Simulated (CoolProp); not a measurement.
The fluid at 298.15 K and 0.924 MPa (liquid) is heated at constant pressure to 333.2 K. The same conditions are run with several fluids, on thermodynamics alone (safety and materials aside).

Model: reference Helmholtz-energy equation of state of each fluid (R236EA: Rui 2013; R114: Platzer 1990; toluene: Lemmon 2006; R1234ze(Z): Akasaka 2019; hexamethyldisiloxane (MM): Thol 2016), in CoolProp. The equations of Platzer and Polt are older, rougher fits.

```json
[
 {"fluid": "R236EA", "heat (kJ/kg)": "45.2", "final density (kg/m³)": "1310"},
 {"fluid": "R114", "heat (kJ/kg)": "35.7", "final density (kg/m³)": "1340"},
 {"fluid": "toluene", "heat (kJ/kg)": "(withheld)", "final density (kg/m³)": "830"},
 {"fluid": "R1234ze(Z)", "heat (kJ/kg)": "(withheld)", "final density (kg/m³)": "(withheld)"},
 {"fluid": "hexamethyldisiloxane (MM)", "heat (kJ/kg)": "(withheld)", "final density (kg/m³)": "724"}
]
```

Some entries are withheld; supply them.


- toluene, heat (kJ/kg): 61.6
- R1234ze(Z), heat (kJ/kg): 46.5
- R1234ze(Z), final density (kg/m³): 1130
- hexamethyldisiloxane (MM), heat (kJ/kg): 68.1
